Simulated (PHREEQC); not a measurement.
PHREEQC input (Pitzer model, pitzer.dat):

```
SOLUTION 1
  temp 25
  units mmol/kgw
  pH 7 charge
  C(4) 3.7
  K 9.2
  Na 0.42
  Cl 5.5
END
```

Output:

```
Initial solution 1.

-----------------------------Solution composition------------------------------

	Elements           Molality       Moles

	C(4)              3.700e-03   3.700e-03
	Cl                5.500e-03   5.500e-03
	K                 9.200e-03   9.200e-03
	Na                4.200e-04   4.200e-04

----------------------------Description of solution----------------------------

                                       pH  =   9.284      Charge balance
                                       pe  =   4.000
    Specific Conductance (µS/cm,  25°C)  = 1231
                        Density (g/cm³)  =   0.99757
                               Volume (L)  =   1.00323
                        Activity of water  =   1.000
                 Ionic strength (mol/kgw)  =   1.002e-02
                       Mass of water (kg)  =   1.000e+00
                 Total alkalinity (eq/kg)  =   4.120e-03
                       Total CO2 (mol/kg)  =   3.700e-03
                       Temperature (°C)  =  25.00
                  Electrical balance (eq)  =  -6.560e-13
 Percent error, 100*(Cat-|An|)/(Cat+|An|)  =  -0.00
                               Iterations  =  10
                         Gamma iterations  =   3
                      Osmotic coefficient  =   0.96552
                         Density of water  =   0.99704
                                  Total H  = 1.110157e+02
                                  Total O  = 5.551733e+01

----------------------------Distribution of species----------------------------

                                                    MacInnes  MacInnes
                                MacInnes       Log       Log       Log    mole V
   Species          Molality    Activity  Molality  Activity     Gamma  cm³/mol

   OH-             2.154e-05   1.946e-05    -4.667    -4.711    -0.044     -4.03
   H+              5.777e-10   5.200e-10    -9.238    -9.284    -0.046      0.00
   H2O             5.551e+01   9.997e-01     1.744    -0.000     0.000     18.07
C(4)          3.700e-03
   HCO3-           3.295e-03   2.978e-03    -2.482    -2.526    -0.044     24.83
   CO3-2           4.019e-04   2.622e-04    -3.396    -3.581    -0.185     -3.49
   CO2             3.397e-06   3.401e-06    -5.469    -5.468     0.000     34.43
Cl            5.500e-03
   Cl-             5.500e-03   4.955e-03    -2.260    -2.305    -0.045     18.14
K             9.200e-03
   K+              9.200e-03   8.286e-03    -2.036    -2.082    -0.045      9.07
Na            4.200e-04
   Na+             4.200e-04   3.875e-04    -3.377    -3.412    -0.035     -1.38

------------------------------Saturation indices-------------------------------

  Phase               SI** log IAP   log K(298 K,   1 atm)

  CO2(g)           -4.00     -5.47   -1.47  CO2
  H2O(g)           -1.50     -0.00    1.50  H2O
  Halite           -7.30     -5.72    1.58  NaCl
  Kalicinite       -5.01    -14.95   -9.94  KHCO3
  Nahcolite        -5.54    -16.28  -10.74  NaHCO3
  Natron           -9.58    -10.41   -0.82  Na2CO3:10H2O
  Sylvite          -5.29     -4.39    0.90  KCl
  Trona           -15.30    -26.68  -11.38  Na3H(CO3)2:2H2O

**For a gas, SI = log10(fugacity). Fugacity = pressure * phi / 1 atm.
  For ideal gases, phi = 1.
```

This is a speciation only: nothing precipitates in the calculation. Rows of some solids may be left out of the saturation table. The pe isn't typed and stays at its default of 4, so the indices of metals, sulfur and redox gases mean little.
